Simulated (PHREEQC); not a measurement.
PHREEQC input (ion-association model, phreeqc.dat):

```
SOLUTION 1
  temp 72
  units mmol/kgw
  pH 7 charge
  S(6) 21
  Cu(2) 21
  Cl 0.57
  Fe(3) 0.19
END
```

Output (species under 1e-08 mol/kgw left out):

```
Initial solution 1.

-----------------------------Solution composition------------------------------

	Elements           Molality       Moles

	Cl                5.700e-04   5.700e-04
	Cu(2)             2.100e-02   2.100e-02
	Fe(3)             1.900e-04   1.900e-04
	S(6)              2.100e-02   2.100e-02

----------------------------Description of solution----------------------------

                                       pH  =   3.939      Charge balance
                                       pe  =   4.000
    Specific Conductance (µS/cm,  72°C)  = 5902
                        Density (g/cm³)  =   0.97990
                               Volume (L)  =   1.02397
                        Activity of water  =   0.999
                 Ionic strength (mol/kgw)  =   5.123e-02
                       Mass of water (kg)  =   1.000e+00
                 Total alkalinity (eq/kg)  =  -3.800e-04
                       Temperature (°C)  =  72.00
                  Electrical balance (eq)  =  -7.462e-13
 Percent error, 100*(Cat-|An|)/(Cat+|An|)  =  -0.00
                               Iterations  =  10
                                  Total H  = 1.110132e+02
                                  Total O  = 5.559060e+01

----------------------------Distribution of species----------------------------

                                               Log       Log       Log    mole V
   Species          Molality    Activity  Molality  Activity     Gamma  cm³/mol

   H+              1.368e-04   1.150e-04    -3.864    -3.939    -0.075      0.00
   H2O             5.551e+01   9.994e-01     1.744    -0.000     0.000     18.45
Cl            5.700e-04
   Cl-             5.126e-04   4.086e-04    -3.290    -3.389    -0.099     17.97
   CuCl+           5.734e-05   4.583e-05    -4.242    -4.339    -0.097     -6.30
   CuCl2           1.542e-08   1.560e-08    -7.812    -7.807     0.005     63.56
Cu(2)         2.100e-02
   Cu+2            1.273e-02   5.708e-03    -1.895    -2.243    -0.348    -27.19
   CuSO4           8.183e-03   8.280e-03    -2.087    -2.082     0.005     16.58
   CuCl+           5.734e-05   4.583e-05    -4.242    -4.339    -0.097     -6.30
   Cu2(OH)2+2      1.453e-05   6.063e-06    -4.838    -5.217    -0.379     (0)
   CuOH+           6.205e-07   4.960e-07    -6.207    -6.304    -0.097     (0)
   CuCl2           1.542e-08   1.560e-08    -7.812    -7.807     0.005     63.56
Fe(3)         1.900e-04
   Fe(OH)2+        1.628e-04   1.323e-04    -3.788    -3.878    -0.090     (0)
   FeOH+2          2.299e-05   9.861e-06    -4.639    -5.006    -0.368     (0)
   FeSO4+          2.876e-06   2.327e-06    -5.541    -5.633    -0.092     (0)
   Fe(OH)3         8.592e-07   8.694e-07    -6.066    -6.061     0.005     (0)
   Fe(SO4)2-       3.984e-07   3.202e-07    -6.400    -6.495    -0.095     (0)
   Fe+3            7.662e-08   1.610e-08    -7.116    -7.793    -0.677     (0)
   Fe2(OH)2+4      1.611e-08   4.889e-10    -7.793    -9.311    -1.518     (0)
S(6)          2.100e-02
   SO4-2           1.257e-02   5.367e-03    -1.901    -2.270    -0.370     16.66
   CuSO4           8.183e-03   8.280e-03    -2.087    -2.082     0.005     16.58
   HSO4-           2.440e-04   1.962e-04    -3.613    -3.707    -0.095     41.64
   FeSO4+          2.876e-06   2.327e-06    -5.541    -5.633    -0.092     (0)
   Fe(SO4)2-       3.984e-07   3.202e-07    -6.400    -6.495    -0.095     (0)

------------------------------Saturation indices-------------------------------

  Phase               SI** log IAP   log K(345 K,   1 atm)

  Fe(OH)3(a)       -0.87      4.02    4.89  Fe(OH)3
  Goethite          6.47      4.02   -2.45  FeOOH
  H2(g)           -16.07    -19.20   -3.13  H2
  H2O(g)           -0.48     -0.00    0.48  H2O
  Hematite         15.14      8.05   -7.09  Fe2O3
  O2(g)           -37.78    -40.87   -3.09  O2

**For a gas, SI = log10(fugacity). Fugacity = pressure * phi / 1 atm.
  For ideal gases, phi = 1.
```

No solid was allowed to form. Saturation is exceeded, for instance for Hematite (slow to form), Goethite (slow to form); the values hold only as long as no solid forms. At this temperature some constants are extrapolated from 25 °C, and those without enthalpy data are left unchanged. Rows of some solids may be left out of the saturation table. The pe isn't typed and stays at its default of 4, so the indices of metals, sulfur and redox gases mean little. Solids whose constants lack an enthalpy keep their 25 °C log K in the table.
